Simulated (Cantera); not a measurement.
What does this Cantera script print?

```python
import numpy as np
import cantera as ct

gas = ct.Solution("gri30.yaml")
gas.TPX = 1450, 1000000, {'C2H6': 0.0023, 'O2': 0.043, 'N2': 1}
inlet = ct.Reservoir(gas, clone=True)

reactor = ct.IdealGasConstPressureReactor(gas, energy="off", clone=False)
exhaust = ct.Reservoir(gas, clone=True)
tau = [2.9, 1.2, 0.48, 0.2, 0.08, 0.033, 0.013, 0.0054, 0.0022, 0.00089, 0.00036][0]
for a, b in ((inlet, reactor), (reactor, exhaust)):
    ct.MassFlowController(a, b, mdot=lambda t: reactor.mass / tau)
net = ct.ReactorNet([reactor])
show = ['C2H6', 'O2', 'HCO', 'CH3', 'NO', 'CO2', 'C2H2']

rows = []
print(f"{'tau/s':>10s}{'T/K':>9s}" + "".join(f"{s:>11s}" for s in show))
for tau in [2.9, 1.2, 0.48, 0.2, 0.08, 0.033, 0.013, 0.0054, 0.0022, 0.00089, 0.00036]:
    net.initial_time = 0.0
    net.advance(30 * tau)
    before = gas.X
    net.advance(40 * tau)
    drift = np.max(np.abs(gas.X - before) / (gas.X + 1e-9))
    rows.append([gas.T, *gas[show].X, drift])
    print(f"{tau:10.3e}{gas.T:9.1f}" + "".join(f"{x:11.3e}" for x in gas[show].X))
```

It prints:

```
     tau/s      T/K       C2H6         O2        HCO        CH3         NO        CO2       C2H2
 2.900e+00   1450.0  6.847e-08  3.340e-02  8.607e-12  4.565e-09  9.261e-07  4.388e-03  7.682e-08
 1.200e+00   1450.0  1.329e-07  3.340e-02  2.078e-11  9.171e-09  9.179e-07  4.382e-03  1.205e-07
 4.800e-01   1450.0  2.613e-07  3.341e-02  5.237e-11  1.934e-08  9.482e-07  4.370e-03  1.832e-07
 2.000e-01   1450.0  4.946e-07  3.342e-02  1.278e-10  4.010e-08  9.864e-07  4.347e-03  2.619e-07
 8.000e-02   1450.0  9.562e-07  3.345e-02  3.281e-10  8.628e-08  9.971e-07  4.302e-03  3.643e-07
 3.300e-02   1450.0  1.791e-06  3.349e-02  8.215e-10  1.786e-07  9.285e-07  4.219e-03  4.828e-07
 1.300e-02   1450.0  3.423e-06  3.358e-02  2.160e-09  3.732e-07  7.399e-07  4.055e-03  6.350e-07
 5.400e-03   1450.0  6.240e-06  3.373e-02  5.338e-09  7.269e-07  4.958e-07  3.785e-03  8.325e-07
 2.200e-03   1450.0  1.151e-05  3.399e-02  1.327e-08  1.416e-06  2.720e-07  3.347e-03  1.166e-06
 8.900e-04   1450.0  2.171e-05  3.437e-02  3.259e-08  2.800e-06  1.271e-07  2.725e-03  1.836e-06
 3.600e-04   1450.0  4.271e-05  3.492e-02  7.798e-08  5.725e-06  5.605e-08  1.971e-03  3.369e-06
```

Cantera simulation using GRI-Mech 3.0 (53 species, 325 reactions); the numbers are that mechanism's predictions, not measurements.
